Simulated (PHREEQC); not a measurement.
Part of a PHREEQC output (ion-association model, phreeqc.dat) (species under 1e-09 mol/kgw left out):

```
Initial solution 1.

-----------------------------Solution composition------------------------------

	Elements           Molality       Moles

	F                 5.508e-02   5.508e-02
	N(-3)             8.100e-05   8.100e-05
	Si                1.500e-03   1.500e-03

----------------------------Description of solution----------------------------

                                       pH  =   2.147      Charge balance
                                       pe  =   4.000
    Specific Conductance (µS/cm,  25°C)  = 2762
                        Density (g/cm³)  =   0.99760
                               Volume (L)  =   1.00355
                        Activity of water  =   0.999
                 Ionic strength (mol/kgw)  =   9.367e-03
                       Mass of water (kg)  =   1.000e+00
                 Total alkalinity (eq/kg)  =  -5.500e-02
                       Temperature (°C)  =  25.00
                  Electrical balance (eq)  =  -3.469e-18
 Percent error, 100*(Cat-|An|)/(Cat+|An|)  =  -0.00
                               Iterations  =  13
                                  Total H  = 1.110618e+02
                                  Total O  = 5.550622e+01

----------------------------Distribution of species----------------------------

                                               Log       Log       Log    mole V
   Species          Molality    Activity  Molality  Activity     Gamma  cm³/mol

   H+              7.786e-03   7.128e-03    -2.109    -2.147    -0.038      0.00
   H2O             5.551e+01   9.991e-01     1.744    -0.000     0.000     18.07
F             5.508e-02
   HF              4.056e-02   4.065e-02    -1.392    -1.391     0.001     12.50
   F-              4.212e-03   3.802e-03    -2.376    -2.420    -0.044     -1.25
   SiF6-2          1.500e-03   1.013e-03    -2.824    -2.994    -0.170     42.82
   HF2-            6.556e-04   5.930e-04    -3.183    -3.227    -0.044     22.12
N(-3)         8.100e-05
   NH4+            8.100e-05   7.290e-05    -4.092    -4.137    -0.046     18.02
Si            1.500e-03
   SiF6-2          1.500e-03   1.013e-03    -2.824    -2.994    -0.170     42.82

------------------------------Saturation indices-------------------------------

  Phase               SI** log IAP   log K(298 K,   1 atm)

  Chalcedony       -6.52    -10.07   -3.55  SiO2
  H2(g)           -12.34    -15.44   -3.10  H2
  H2O(g)           -1.50     -0.00    1.50  H2O
  NH3(g)          -13.03    -11.23    1.80  NH3
  O2(g)           -58.60    -61.49   -2.89  O2
  Quartz           -6.09    -10.07   -3.98  SiO2
  SiO2(a)          -7.36    -10.07   -2.71  SiO2

**For a gas, SI = log10(fugacity). Fugacity = pressure * phi / 1 atm.
  For ideal gases, phi = 1.
```

Question: What share of the F does its main species hold, and what mean charge does dissolved F carry?

Answer: HF holds 74 % of the F; over all its species the charge per F is -0.14.

No solid was allowed to form. SiF6-2 is the database's only silicon fluoride. Rows of some solids may be left out of the saturation table. The pe isn't typed and stays at its default of 4, so the indices of metals, sulfur and redox gases mean little. The printed conductance leaves out ions that have no diffusion coefficient in the database.
